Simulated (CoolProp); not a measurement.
The fluid at 293.15 K and 0.289 MPa expands adiabatically to 0.0199 MPa with isentropic efficiency 0.85. The same conditions are run with several fluids, on thermodynamics alone (safety and materials aside).

The numbers come from the reference Helmholtz-energy equation of state of each fluid (R1123: Akasaka 2020; hydrogen chloride: Thol 2018; chlorine: Thol 2021; CF4 (R14): Platzer 1990) in CoolProp. The equations of Platzer and Polt are older, rougher fits.

Q: Rank R1123, hydrogen chloride, chlorine, CF4 (R14) by work (kJ/kg), highest first.

A: hydrogen chloride (106), chlorine (59.2), R1123 (55.7), CF4 (R14) (51.4)

| fluid | final temperature (K) | final phase | final density (kg/m³) |
|---|---|---|---|
| R1123 | 216.0 | gas | 0.915 |
| hydrogen chloride | 163.6 | two-phase, vapour fraction 0.988 | 0.545 |
| chlorine | 207.7 | two-phase, vapour fraction 0.923 | 0.892 |
| CF4 (R14) | 208.5 | gas | 1.01 |
